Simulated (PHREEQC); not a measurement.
Predominance of Cu at 25 °C: total Cu 1e-05 mol/kgw, in an inert sodium salt; pH is set by adding NaOH or an inert acid, and the ionic strength runs from 0.010 to 0.44 mol/kgw over the map. No CO2 enters from the air. The second axis is log10 of total C(4) in mol/kgw; Cu is present as Cu(2), under 0.21 atm of O2. Solids allowed: Tenorite, Malachite. Others were left out.  Each point names the form that holds most of the Cu.

All values are PHREEQC results (ion-association model, wateq4f.dat), not measurements.

```
log total C(4) | pH from 1 to 9 in steps of 0.5
    -1 | AAAAAAAAAEEDDDCFF
 -1.33 | AAAAAAAAAEEDDCCCB
 -1.67 | AAAAAAAAAAEDCCCBB
    -2 | AAAAAAAAAAADCCBBB
 -2.33 | AAAAAAAAAAACCCBBB
 -2.67 | AAAAAAAAAAACCBBBB
    -3 | AAAAAAAAAAAABBBBB
 -3.33 | AAAAAAAAAAAABBBBB
 -3.67 | AAAAAAAAAAAABBBBB
    -4 | AAAAAAAAAAAABBBBB
 -4.33 | AAAAAAAAAAAABBBBB
 -4.67 | AAAAAAAAAAAABBBBB
    -5 | AAAAAAAAAAAABBBBB
```

Key: A = Cu+2, B = Tenorite (solid), C = Malachite (solid), D = CuCO3 (aq), E = CuHCO3+, F = Cu(CO3)2-2.

Phases and species missing from the database can't appear, and slow reactions may keep a real system off this map.
